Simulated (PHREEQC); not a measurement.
NaOH is added in steps, without added water, to 1 kg of water holding 4.3 mmol/kgw HF, 20 mmol/kgw NH4F, 0.052 mmol/kgw (NH4)2SiF6 and 0.83 mmol/kgw H2SO4, at 20 °C. Oxygen is held at 0.21 atm. CO2 from the air is kept out. Solids allowed: SiO2(a), Mirabilite. Others were left out.

Base run: PHREEQC, ion-association model, wateq4f.dat. Each further column changes one thing. The table gives pH.

```tsv
NaOH added (mol)	base	NH4F replaced by NH4HSO4 at the same molality	NH4F left out	diluted 2-fold with water	no solid may form
0	3.62	1.91	2.62	3.65	3.62
0.00475	4.40	2.02	3.64	8.75	4.40
0.0095	8.77	2.17	11.62	9.69	8.77
0.01425	9.29	2.37	12.01	11.21	9.29
0.019	9.71	2.70	12.21	11.88	9.71
0.02375	10.28	3.37	12.34	12.13	10.28
0.0285	11.47	8.65	12.44	12.28	11.47
0.03325	11.94	9.27	12.52	12.40	11.94
0.038	12.16	9.68	12.59	12.48	12.16
```

SiF6-2 is the database's only silicon fluoride.
